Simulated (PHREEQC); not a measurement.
0.1 mol of Otavite (CdCO3) is brought to equilibrium with 1 kg of water holding 35 mmol/kgw NaHCO3, at 20 °C under several pressures of CO2. O2 is buffered at 0.21 atm. Solids allowed: Otavite, Cd(OH)2, Nahcolite, Natron. Others were left out.

The numbers come from PHREEQC with the ion-association model, wateq4f.dat.

```json
[
 {"log pCO2 (atm)": "-5", "pH": "10.46", "dissolved Cd (mol/kgw)": "2.62e-8", "dissolved C (mol/kgw)": "0.0202"},
 {"log pCO2 (atm)": "-4.5", "pH": "10.19", "dissolved Cd (mol/kgw)": "2.26e-8", "dissolved C (mol/kgw)": "0.0222"},
 {"log pCO2 (atm)": "-4", "pH": "9.88", "dissolved Cd (mol/kgw)": "1.79e-8", "dissolved C (mol/kgw)": "0.0250"},
 {"log pCO2 (atm)": "-3.5", "pH": "9.55", "dissolved Cd (mol/kgw)": "1.25e-8", "dissolved C (mol/kgw)": "0.0284"},
 {"log pCO2 (atm)": "-3", "pH": "9.16", "dissolved Cd (mol/kgw)": "8.01e-9", "dissolved C (mol/kgw)": "0.0316"},
 {"log pCO2 (atm)": "-2.5", "pH": "8.72", "dissolved Cd (mol/kgw)": "7.05e-9", "dissolved C (mol/kgw)": "0.0337"},
 {"log pCO2 (atm)": "-2", "pH": "8.24", "dissolved Cd (mol/kgw)": "1.30e-8", "dissolved C (mol/kgw)": "0.0349"},
 {"log pCO2 (atm)": "-1.5", "pH": "7.75", "dissolved Cd (mol/kgw)": "3.62e-8", "dissolved C (mol/kgw)": "0.0361"},
 {"log pCO2 (atm)": "-1", "pH": "7.26", "dissolved Cd (mol/kgw)": "1.11e-7", "dissolved C (mol/kgw)": "0.0388"},
 {"log pCO2 (atm)": "-0.5", "pH": "6.76", "dissolved Cd (mol/kgw)": "3.48e-7", "dissolved C (mol/kgw)": "0.0473"},
 {"log pCO2 (atm)": "0", "pH": "6.26", "dissolved Cd (mol/kgw)": "1.10e-6", "dissolved C (mol/kgw)": "0.0739"}
]
```

The database's cadmium carbonate complexes are estimates of doubtful size.
